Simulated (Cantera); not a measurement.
**Thermodynamics of silicon oxide and oxynitride deposition, feed Si₂H₆ + CO₂ + N₂**

A closed system holds: 1 mol Si₂H₆, a varied amount of CO₂, 3.7 mol N₂, held at 1.33 mbar.

Cantera equilibrium calculation (NASA polynomials, part measured and part estimated; ideal gas, pure solids and liquids). Candidate condensed phases: C, C₆H₆, C₇H₈, C₈H₁₈, H₂O, Si, SiC, SiO₂, Si₂N₂O, Si₃N₄; 151 gas species. The feed counts by its element totals alone. N₂ is the only nitrogen source here; it is nearly inert below about 1500 K, so the nitride shown seldom forms there in practice. Mutual solubility and eutectic melting of coexisting phases are not modelled. The tables hold silica as quartz up to 1696 K and as liquid above; real silica turns to tridymite and cristobalite and melts near 1996 K. Equilibrium is a limit: real reactors are often held back by kinetics, nucleation or transport.

Stable condensed phases:

```
T in K \ n(CO₂) in mol
          0.5 0.72    1  1.5  2.2  3.1  4.5  6.5  9.3   13   19
   1673     A    A    A    B    C    C    C    C    C    C    C
   1598     A    A    A    D    C    C    C    C    C    C    C
   1523     A    A    A    E    E    E    C    C    C    C    C
   1448     A    A    A    E    E    E    C    C    C    C    C
   1373     F    G    D    E    E    E    C    C    C    C    C
   1298     F    G    D    E    E    E    C    C    C    C    C
   1223     F    G    D    E    E    E    C    C    C    C    C
   1148     G    G    D    E    E    E    C    C    C    C    C
   1073     G    G    H    H    H    I    C    C    C    C    C
    998     G    H    H    H    I    I    C    C    C    C    C
    923     G    H    H    H    I    I    C    C    C    C    C
```

A: SiC + Si₂N₂O; B: SiC; C: SiO₂; D: Si₂N₂O; E: SiO₂ + Si₂N₂O; F: C + SiC + Si₂N₂O; G: C + Si₂N₂O; H: C + SiO₂ + Si₂N₂O; I: C + SiO₂.
